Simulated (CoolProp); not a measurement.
The fluid at 293.15 K and 0.0046 MPa is compressed adiabatically to 0.0329 MPa with isentropic efficiency 0.7. The same conditions are run with several fluids, on thermodynamics alone (safety and materials aside).

Computed with CoolProp (reference Helmholtz-energy equation of state of each fluid (acetone: Lemmon 2006; CF3OCH3 (HFE-143m): Akasaka 2012; R124: de Vries 1995; R404A: Lemmon 2003; R134a: Tillner-Roth 1994)). Blends and air are pseudo-pure fits.

**Question.** Rank acetone, CF3OCH3 (HFE-143m), R124, R404A, R134a by work (kJ/kg), highest first.

**Answer.** acetone (131), R404A (77.1), CF3OCH3 (HFE-143m) (74.7), R134a (73.7), R124 (54.3)

```tsv
fluid	final temperature (K)	final density (kg/m³)
acetone	386.6	0.599
CF3OCH3 (HFE-143m)	370.2	1.07
R124	364.2	1.49
R404A	376.5	1.03
R134a	375.6	1.08
```
